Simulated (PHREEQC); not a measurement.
0.083 mol of Pyrite (FeS2) reacts with 1 kg of water holding 0.6 mmol/kgw Na2SO4 at 25 °C by the database's rate law, with log area 2 (m² per mol), exponents 0.67, 0.5 (O2) and -0.11 (H+). Oxygen alone is held at its pressure in air (log pO2 = -0.68). The system is closed to CO2. Only these solids could form: Fe(OH)3(a).

The numbers come from PHREEQC with the ion-association model, phreeqc.dat.

```csv
time (s),pH,dissolved Fe (mol/kgw),dissolved S (mol/kgw)
100000,3.39,0.000223,0.00105
251000,3.13,0.000520,0.00164
631000,2.88,0.00122,0.00304
1580000,2.62,0.00284,0.00627
3980000,2.34,0.00656,0.0137
6310000,2.21,0.00988,0.0204
1.58e7,1.95,0.0218,0.0442
3.98e7,1.73,0.0446,0.0898
1.00e8,1.58,0.0746,0.150
```

Complexes and solids missing from the database can't appear.
